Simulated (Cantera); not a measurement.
Input (Python, Cantera) and output of one run.

```python
import numpy as np
import cantera as ct

gas_names = """
    F FO FO2 F2 F2O FS2F,fluorodisu O O2 O3 S SF SF2 SF3 SF4 SF5 SF6 SO SOF2 SO2 SO2F2 SO3 S2
    S2F2,thiothiony S2O S8
""".split()
cond_names = """
    S(cr1) S(cr2) S(L)
""".split()


# ... load() reads the species with a 1 bar reference pressure and builds the phases ...
atoms = {
    'SF6': {'S': 1, 'F': 6},
    'SO2': {'S': 1, 'O': 2},
    'O2': {'O': 2},
}
top_T = {}  # K; cautious upper limits of use, not melting points


# ... equilibrate(T, P, feed) seeds the gas with the atoms and calls Mixture.equilibrate('TP', solver="vcs", rtol=1e-11, max_steps=5000) ...
results = []
feed = {'SF6': 1, 'SO2': 0.048, 'O2': 1.9}  # mol
T = 923.15  # K
P = 12  # Pa
mix = equilibrate(T, P, feed)
results.append((T, P, feed, dict(zip(mix.species_names, mix.species_moles))))
x = sorted(zip(gas.X, gas.species_names), reverse=True)
print(f"T = {T:g} K  P = {P:g} Pa  gas = {mix.phase_moles(0):.4g} mol")
print("   x: " + "  ".join(f"{s} {v:.3e}" for v, s in x if v > 0.0001))
print("   condensed (mol): " + ("  ".join(f"{mix.phase(i).name} {mix.phase_moles(i):.4g}"
      for i in range(1, mix.n_phases) if mix.phase_moles(i) > 1e-12) or "none"))
```

Output:

```
T = 923.15 K  P = 12 Pa  gas = 2.936 mol
   x: O2 6.374e-01  SF6 3.309e-01  SO2F2 2.594e-02  F 5.671e-03
   condensed (mol): none
```

These are equilibrium values from Cantera (NASA tables, ideal gas, pure condensed phases), not measurements of a reactor.
